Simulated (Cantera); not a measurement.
A Cantera script and what it prints.

```python
import numpy as np
import cantera as ct

gas_names = """
    VO2 NO2
""".split()
cond_names = """
    VN(s) VO(s) VO(L)
""".split()


# ... load() reads the species with a 1 bar reference pressure and builds the phases ...
species = {s.name: s for s in load("nasa_gas.yaml", gas_names) + load("nasa_condensed.yaml", cond_names)}
# Each term lists the table entries of one substance; the one whose range holds T is used.
reactions = {
    '3 VO2(g) + VN = NO2(g) + 4 VO':
        [(-3, ['VO2']), (-1, ['VN(s)']), (1, ['NO2']), (4, ['VO(s)', 'VO(L)'])],
}


def pick(names, T):
    return next(species[n] for n in names if species[n].thermo.min_temp <= T <= species[n].thermo.max_temp)


results = []
for label, terms in reactions.items():
    print(label)
    print("     T/K   dH/kJ  dS/(J/K)   dG/kJ   log10 K")
    for T in [475, 625, 775, 925, 1075, 1225]:
        used = [(nu, pick(names, T)) for nu, names in terms]
        dH = sum(nu * s.thermo.h(T) for nu, s in used) / 1e6
        dS = sum(nu * s.thermo.s(T) for nu, s in used) / 1e3
        dG = dH - T * dS / 1e3
        logK = -dG * 1e6 / (ct.gas_constant * T * np.log(10))
        results.append((label, T, dH, dS, dG, logK, [s.name for _, s in used]))
        print(f"{T:8g} {dH:8.1f} {dS:8.1f} {dG:8.1f} {logK:8.2f}")
```

Output:

```
3 VO2(g) + VN = NO2(g) + 4 VO
     T/K   dH/kJ  dS/(J/K)   dG/kJ   log10 K
     475   -768.7   -412.7   -572.7    62.98
     625   -760.5   -397.6   -512.0    42.79
     775   -751.6   -384.8   -453.3    30.55
     925   -741.6   -373.1   -396.5    22.39
    1075   -730.5   -362.0   -341.4    16.59
    1225   -718.2   -351.3   -287.9    12.28
```

Cantera with NASA thermochemical tables; ideal gases at 1 bar, condensed phases pure. VN, VO: taken at fixed stoichiometry. Condensed species are held in their standard states even where they would react or evaporate.
